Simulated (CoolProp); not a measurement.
A simple Rankine cycle with acetone: condensing at 297.15 K, boiler at 0.38 MPa, turbine inlet 523.9 K, turbine efficiency 0.8, pump efficiency 0.7, no recuperator. Each further row changes one setting.

Computed with CoolProp (reference Helmholtz-energy equation of state, Lemmon 2006). It is a short technical equation, of lower accuracy than the large ones.

```csv
case,thermal efficiency (%),net work (kJ/kg),heat in (kJ/kg),turbine exit temperature (K),volume ratio over the turbine
as stated,15.2,136,898,445.1,11.3
turbine inlet 543.9 K,15.2,142,938,464.5,11.3
condensing temperature 289.15 K,16.8,153,915,434.9,15.8
boiler pressure 0.266 MPa,13.3,120,900,456.2,8.00
turbine efficiency 0.7,13.3,119,898,454.9,11.5
```
